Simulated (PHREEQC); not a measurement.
PHREEQC input (ion-association model, phreeqc.dat):

```
SOLUTION 1
  temp 20
  units mol/kgw
  pH 7 charge
  Cl 0.0025
  N(-3) 0.1025
END
```

Output (species under 1e-08 mol/kgw left out):

```
Initial solution 1.

-----------------------------Solution composition------------------------------

	Elements           Molality       Moles

	Cl                2.500e-03   2.500e-03
	N(-3)             1.025e-01   1.025e-01

----------------------------Description of solution----------------------------

                                       pH  =  10.931      Charge balance
                                       pe  =   4.000
    Specific Conductance (µS/cm,  20°C)  = 464
                        Density (g/cm³)  =   0.99756
                               Volume (L)  =   1.00430
                        Activity of water  =   0.998
                 Ionic strength (mol/kgw)  =   3.119e-03
                       Mass of water (kg)  =   1.000e+00
                 Total alkalinity (eq/kg)  =   1.000e-01
                       Temperature (°C)  =  20.00
                  Electrical balance (eq)  =   5.421e-18
 Percent error, 100*(Cat-|An|)/(Cat+|An|)  =   0.00
                               Iterations  =   9
                                  Total H  = 1.113237e+02
                                  Total O  = 5.550684e+01

----------------------------Distribution of species----------------------------

                                               Log       Log       Log    mole V
   Species          Molality    Activity  Molality  Activity     Gamma  cm³/mol

   OH-             6.195e-04   5.828e-04    -3.208    -3.235    -0.027     -4.30
   H2O             5.551e+01   9.982e-01     1.744    -0.001     0.000     18.05
Cl            2.500e-03
   Cl-             2.500e-03   2.352e-03    -2.602    -2.628    -0.026     17.93
N(-3)         1.025e-01
   NH3             9.938e-02   9.945e-02    -1.003    -1.002     0.000     24.19
   NH4+            3.119e-03   2.931e-03    -2.506    -2.533    -0.027     17.81

------------------------------Saturation indices-------------------------------

  Phase               SI** log IAP   log K(293 K,   1 atm)

  H2(g)           -29.90    -32.99   -3.09  H2
  H2O(g)           -1.63     -0.00    1.63  H2O
  NH3(g)           -2.90     -1.00    1.90  NH3
  O2(g)           -25.19    -28.04   -2.85  O2

**For a gas, SI = log10(fugacity). Fugacity = pressure * phi / 1 atm.
  For ideal gases, phi = 1.
```

This is a speciation only: nothing precipitates in the calculation. Rows of some solids may be left out of the saturation table. The pe isn't typed and stays at its default of 4, so the indices of metals, sulfur and redox gases mean little.
